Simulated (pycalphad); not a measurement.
Phase fractions of Zr-78.8Si (at.%)

Source of the numbers: pycalphad with the COST 507 light-alloy database (1999); pressure 1 atm. The database dates from 1999; later assessments differ in places, in temperatures and in the compounds included. Amounts are mole fractions of atoms. Diffusion is slow at the low end, where real alloys seldom reach equilibrium.

```json
[
 {"T (K)": "2100", "liquid": "1.000", "SIZR": "-", "SI2ZR": "-", "diamond (Si)": "-"},
 {"T (K)": "2000", "liquid": "0.956", "SIZR": "0.044", "SI2ZR": "-", "diamond (Si)": "-"},
 {"T (K)": "1900", "liquid": "0.742", "SIZR": "-", "SI2ZR": "0.258", "diamond (Si)": "-"},
 {"T (K)": "1800", "liquid": "0.583", "SIZR": "-", "SI2ZR": "0.417", "diamond (Si)": "-"},
 {"T (K)": "1700", "liquid": "0.501", "SIZR": "-", "SI2ZR": "0.499", "diamond (Si)": "-"},
 {"T (K)": "1600", "liquid": "-", "SIZR": "-", "SI2ZR": "0.636", "diamond (Si)": "0.364"},
 {"T (K)": "1500", "liquid": "-", "SIZR": "-", "SI2ZR": "0.636", "diamond (Si)": "0.364"},
 {"T (K)": "1400", "liquid": "-", "SIZR": "-", "SI2ZR": "0.636", "diamond (Si)": "0.364"},
 {"T (K)": "1300", "liquid": "-", "SIZR": "-", "SI2ZR": "0.636", "diamond (Si)": "0.364"},
 {"T (K)": "1200", "liquid": "-", "SIZR": "-", "SI2ZR": "0.636", "diamond (Si)": "0.364"},
 {"T (K)": "1100", "liquid": "-", "SIZR": "-", "SI2ZR": "0.636", "diamond (Si)": "0.364"},
 {"T (K)": "1000", "liquid": "-", "SIZR": "-", "SI2ZR": "0.636", "diamond (Si)": "0.364"},
 {"T (K)": "900", "liquid": "-", "SIZR": "-", "SI2ZR": "0.636", "diamond (Si)": "0.364"},
 {"T (K)": "800", "liquid": "-", "SIZR": "-", "SI2ZR": "0.636", "diamond (Si)": "0.364"},
 {"T (K)": "700", "liquid": "-", "SIZR": "-", "SI2ZR": "0.636", "diamond (Si)": "0.364"},
 {"T (K)": "600", "liquid": "-", "SIZR": "-", "SI2ZR": "0.636", "diamond (Si)": "0.364"},
 {"T (K)": "500", "liquid": "-", "SIZR": "-", "SI2ZR": "0.636", "diamond (Si)": "0.364"}
]
```

Database names, with the compositions (at.%) that they take in these runs: SIZR: Zr 50 Si 50; SI2ZR: Si 67 Zr 33.
